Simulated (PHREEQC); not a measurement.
Consider water at 20 °C with 0.0215 mol/kgw LiOH, 8.5e-07 mol/kgw H4SiO4 and 0.041 mol/kgw Na2CO3. Closed to the air; pH follows from the charge balance.

Model: ion-association model, wateq4f.dat, run in PHREEQC.

Q: Give the saturation index SI = log(IAP/K) of Chalcedony (SiO2), Nahcolite (NaHCO3), before anything precipitates. Which could form?

A: Chalcedony -5.14; Nahcolite -4.63. All of them are undersaturated. (pH 12.38.)
